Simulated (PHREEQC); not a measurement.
Part of a PHREEQC output (ion-association model, wateq4f.dat) (species under 1e-09 mol/kgw left out):

```
Initial solution 1.

-----------------------------Solution composition------------------------------

	Elements           Molality       Moles

	Cu(2)             1.600e-01   1.600e-01
	K                 4.060e-02   4.060e-02
	S(6)              1.770e-01   1.770e-01

----------------------------Description of solution----------------------------

                                       pH  =   5.364      Charge balance
                                       pe  =   4.000
                        Activity of water  =   0.995
                 Ionic strength (mol/kgw)  =   3.541e-01
                       Mass of water (kg)  =   1.000e+00
                 Total alkalinity (eq/kg)  =   6.600e-03
                       Temperature (°C)  =  25.00
                  Electrical balance (eq)  =   8.277e-12
 Percent error, 100*(Cat-|An|)/(Cat+|An|)  =   0.00
                               Iterations  =  12
                                  Total H  = 1.110191e+02
                                  Total O  = 5.622084e+01

----------------------------Distribution of species----------------------------

                                               Log       Log       Log    mole V
   Species          Molality    Activity  Molality  Activity     Gamma  cm³/mol

   H+              5.574e-06   4.327e-06    -5.254    -5.364    -0.110      0.00
   OH-             3.487e-09   2.302e-09    -8.458    -8.638    -0.180     (0)
   H2O             5.551e+01   9.951e-01     1.744    -0.002     0.000     18.07
Cu(2)         1.600e-01
   CuSO4           8.087e-02   8.774e-02    -1.092    -1.057     0.035     (0)
   Cu+2            7.253e-02   2.004e-02    -1.139    -1.698    -0.559     (0)
   Cu2(OH)2+2      3.255e-03   9.293e-04    -2.487    -3.032    -0.544     (0)
   CuOH+           6.821e-05   4.608e-05    -4.166    -4.336    -0.170     (0)
   Cu(OH)2         2.041e-05   2.214e-05    -4.690    -4.655     0.035     (0)
K             4.060e-02
   K+              3.557e-02   2.378e-02    -1.449    -1.624    -0.175     (0)
   KSO4-           5.034e-03   3.583e-03    -2.298    -2.446    -0.148     (0)
S(6)          1.770e-01
   SO4-2           9.109e-02   2.145e-02    -1.041    -1.669    -0.628     (0)
   CuSO4           8.087e-02   8.774e-02    -1.092    -1.057     0.035     (0)
   KSO4-           5.034e-03   3.583e-03    -2.298    -2.446    -0.148     (0)
   HSO4-           1.308e-05   9.021e-06    -4.883    -5.045    -0.161     (0)

------------------------------Saturation indices-------------------------------

  Phase               SI** log IAP   log K(298 K,   1 atm)

  Antlerite         6.39     14.68    8.29  Cu3(OH)4SO4
  Brochantite       8.37     23.71   15.34  Cu4(OH)6SO4
  Chalcanthite     -0.74     -3.38   -2.64  CuSO4:5H2O
  Cu(OH)2           0.39      9.03    8.64  Cu(OH)2
  CuOCuSO4         -5.87      5.66   11.53  CuO:CuSO4
  CuSO4            -6.38     -3.37    3.01  CuSO4
  H2(g)           -18.73    -21.88   -3.15  H2
  H2O(g)           -1.51     -0.00    1.51  H2O
  Langite           6.92     23.71   16.79  Cu4(OH)6SO4:H2O
  O2(g)           -45.74    -48.63   -2.89  O2
  Tenorite          1.41      9.03    7.62  CuO

**For a gas, SI = log10(fugacity). Fugacity = pressure * phi / 1 atm.
  For ideal gases, phi = 1.
```

Q: What share of the K does its main species hold, and what mean charge does dissolved K carry?

A: K+ holds 88 % of the K; over all its species the charge per K is 0.75.

This is a speciation only: nothing precipitates in the calculation. Examples of supersaturated solids here: Antlerite, Brochantite. Others may be too. Rows of some solids may be left out of the saturation table. The pe isn't typed and stays at its default of 4, so the indices of metals, sulfur and redox gases mean little.
